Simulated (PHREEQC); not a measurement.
PHREEQC input (ion-association model, phreeqc.dat):

```
SOLUTION 1
  temp 25
  units mol/kgw
  pH 7 charge
  Cl 0.0038
  Pb 0.0019
  Br 0.00099
  K 0.00099
  N(5) 0.56
  Zn 0.28
END
```

Output (species under 1e-12 mol/kgw left out):

```
Initial solution 1.

-----------------------------Solution composition------------------------------

	Elements           Molality       Moles

	Br                9.900e-04   9.900e-04
	Cl                3.800e-03   3.800e-03
	K                 9.900e-04   9.900e-04
	N(5)              5.600e-01   5.600e-01
	Pb                1.900e-03   1.900e-03
	Zn                2.800e-01   2.800e-01

----------------------------Description of solution----------------------------

                                       pH  =   5.115      Charge balance
                                       pe  =   4.000
    Specific Conductance (µS/cm,  25°C)  = 39148
                        Density (g/cm³)  =   1.03983
                               Volume (L)  =   1.01332
                        Activity of water  =   0.986
                 Ionic strength (mol/kgw)  =   8.432e-01
                       Mass of water (kg)  =   1.000e+00
                 Total alkalinity (eq/kg)  =  -5.658e-15
                       Temperature (°C)  =  25.00
                  Electrical balance (eq)  =   1.204e-13
 Percent error, 100*(Cat-|An|)/(Cat+|An|)  =   0.00
                               Iterations  =   7
                                  Total H  = 1.110125e+02
                                  Total O  = 5.718623e+01

----------------------------Distribution of species----------------------------

                                               Log       Log       Log    mole V
   Species          Molality    Activity  Molality  Activity     Gamma  cm³/mol

   H+              1.027e-05   7.680e-06    -4.989    -5.115    -0.126      0.00
   OH-             2.195e-09   1.299e-09    -8.659    -8.886    -0.228     -2.35
   H2O             5.551e+01   9.856e-01     1.744    -0.006     0.000     18.07
Br            9.900e-04
   Br-             9.717e-04   5.517e-04    -3.012    -3.258    -0.246     25.31
   ZnBr+           9.471e-06   7.265e-06    -5.024    -5.139    -0.115     (0)
   PbBr+           8.787e-06   6.741e-06    -5.056    -5.171    -0.115     (0)
   PbBr2           1.433e-09   1.739e-09    -8.844    -8.760     0.084     (0)
   ZnBr2           1.314e-09   1.596e-09    -8.881    -8.797     0.084     (0)
Cl            3.800e-03
   Cl-             3.325e-03   2.054e-03    -2.478    -2.687    -0.209     18.87
   ZnCl+           4.512e-04   2.768e-04    -3.346    -3.558    -0.212    -16.52
   PbCl+           2.212e-05   1.697e-05    -4.655    -4.770    -0.115      8.23
   ZnCl2           4.903e-07   5.953e-07    -6.310    -6.225     0.084    102.03
   ZnOHCl          3.599e-07   4.370e-07    -6.444    -6.359     0.084     (0)
   PbCl2           4.549e-08   5.524e-08    -7.342    -7.258     0.084     34.97
   ZnCl3-          2.237e-09   1.372e-09    -8.650    -8.863    -0.212     11.27
   PbCl3-          1.175e-10   9.012e-11    -9.930   -10.045    -0.115     66.79
   ZnCl4-2         7.886e-12   1.412e-12   -11.103   -11.850    -0.747    151.24
K             9.900e-04
   K+              9.900e-04   6.032e-04    -3.004    -3.220    -0.215      9.76
N(5)          5.600e-01
   NO3-            5.587e-01   3.172e-01    -0.253    -0.499    -0.246     30.40
   PbNO3+          1.269e-03   9.736e-04    -2.896    -3.012    -0.115     (0)
Pb            1.900e-03
   PbNO3+          1.269e-03   9.736e-04    -2.896    -3.012    -0.115     (0)
   Pb+2            5.992e-04   2.075e-04    -3.222    -3.683    -0.461    -14.19
   PbCl+           2.212e-05   1.697e-05    -4.655    -4.770    -0.115      8.23
   PbBr+           8.787e-06   6.741e-06    -5.056    -5.171    -0.115     (0)
   PbOH+           6.769e-07   5.193e-07    -6.169    -6.285    -0.115     (0)
   PbCl2           4.549e-08   5.524e-08    -7.342    -7.258     0.084     34.97
   Pb2OH+3         2.622e-08   2.412e-09    -7.581    -8.618    -1.036     (0)
   PbBr2           1.433e-09   1.739e-09    -8.844    -8.760     0.084     (0)
   PbCl3-          1.175e-10   9.012e-11    -9.930   -10.045    -0.115     66.79
   Pb(OH)2         2.135e-11   2.593e-11   -10.671   -10.586     0.084     (0)
Zn            2.800e-01
   Zn+2            2.795e-01   5.007e-02    -0.554    -1.300    -0.747    -24.02
   ZnCl+           4.512e-04   2.768e-04    -3.346    -3.558    -0.212    -16.52
   ZnBr+           9.471e-06   7.265e-06    -5.024    -5.139    -0.115     (0)
   ZnOH+           9.184e-06   7.045e-06    -5.037    -5.152    -0.115     (0)
   ZnCl2           4.903e-07   5.953e-07    -6.310    -6.225     0.084    102.03
   ZnOHCl          3.599e-07   4.370e-07    -6.444    -6.359     0.084     (0)
   Zn(OH)2         8.550e-09   1.038e-08    -8.068    -7.984     0.084     (0)
   ZnCl3-          2.237e-09   1.372e-09    -8.650    -8.863    -0.212     11.27
   ZnBr2           1.314e-09   1.596e-09    -8.881    -8.797     0.084     (0)
   ZnCl4-2         7.886e-12   1.412e-12   -11.103   -11.850    -0.747    151.24

------------------------------Saturation indices-------------------------------

  Phase               SI** log IAP   log K(298 K,   1 atm)

  H2(g)           -18.28    -21.38   -3.10  H2
  H2O(g)           -1.51     -0.01    1.50  H2O
  O2(g)           -46.74    -49.63   -2.89  O2
  Pb(OH)2          -1.62      6.53    8.15  Pb(OH)2
  Sylvite          -6.81     -5.91    0.90  KCl
  Zn(OH)2(e)       -2.58      8.92   11.50  Zn(OH)2

**For a gas, SI = log10(fugacity). Fugacity = pressure * phi / 1 atm.
  For ideal gases, phi = 1.
```

This is a speciation only: nothing precipitates in the calculation. Ionic strength above about 0.7 mol/kgw puts this run outside the model's range. Rows of some solids may be left out of the saturation table. The pe isn't typed and stays at its default of 4, so the indices of metals, sulfur and redox gases mean little.
